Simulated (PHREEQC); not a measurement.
Dissolve 0.0095 mol/kgw CaCl2, 0.0023 mol/kgw Na2CO3 and 0.019 mol/kgw NaCl at 25 °C. Closed to the air; pH follows from the charge balance.

Computed with PHREEQC (Pitzer model, pitzer.dat).

Q: Give the saturation index SI = log(IAP/K) of Natron (Na2CO3:10H2O), Gaylussite (CaNa2(CO3)2:5H2O), Nahcolite (NaHCO3), before anything precipitates. Which could form?

A: Natron -5.76; Gaylussite -2.69; Nahcolite -4.68. All of them are undersaturated. (pH 10.56.)
